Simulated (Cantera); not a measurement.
# Dilute partial oxidation

A perfectly stirred reactor is fed with C2H4 : O2 : N2 = 0.013 : 0.0036 : 1 (molar parts), at 61000 Pa; it is held at 950 K, and followed from long to short residence time.

Computed with Cantera and GRI-Mech 3.0 (53 species, 325 reactions). GRI-Mech 3.0 was tuned for natural gas; its chemistry of ethylene as a main component is partial and can be far from experiment. GRI-Mech 3.0 stops at C3 and has no aromatics, soot or wall deposition, so with more carbon than oxygen in the feed, carbon stays in small species such as C2H2 where larger ones or solid carbon would form.

```
τ (s)    x C2H4      x O2     x CH4    x CH3      x H
------  -------  --------  --------  -------  -------
8.4     0.00842  0.000124   0.00154  9.76e-7  5.62e-8
2.4     0.00916  0.000269  0.000905  1.61e-6  9.89e-8
0.68    0.00977  0.000524  0.000487  2.59e-6  1.82e-7
0.19     0.0103  0.000923  0.000259  4.05e-6  3.45e-7
0.055    0.0109   0.00149  0.000140  5.96e-6  6.23e-7
0.016    0.0116   0.00222   7.06e-5  8.14e-6  1.02e-6
0.0045   0.0122   0.00298   2.57e-5  9.57e-6  1.32e-6
0.0013   0.0128   0.00354    <1e-12   <1e-12   <1e-12
```
x: mole fraction; the columns are a selection and need not sum to one.
